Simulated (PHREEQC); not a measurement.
1.9 mol of Quartz (SiO2) reacts with 1 kg of water at 60 °C by the database's rate law, with 32 m² per mol, salt factor 1. O2 is buffered at 0.21 atm. CO2 is held at log p = -3.4 (atm). No other solid was allowed to form.

Computed with PHREEQC (ion-association model, phreeqc.dat).

### Question
Predict dissolved Si (mol/kgw), SI of Quartz at time (s) = 63400, 1590000, 1.00e7, 2.52e7.

### Answer
| time (s) | dissolved Si (mol/kgw) | SI of Quartz |
|---|---|---|
| 63400 | 3.53e-6 | -1.93 |
| 1590000 | 7.71e-5 | -0.59 |
| 1.00e7 | 0.000255 | -0.07 |
| 2.52e7 | 0.000300 | 0.00 |

Species that the database lacks are ignored. Constants without temperature data keep their 25 °C values here.
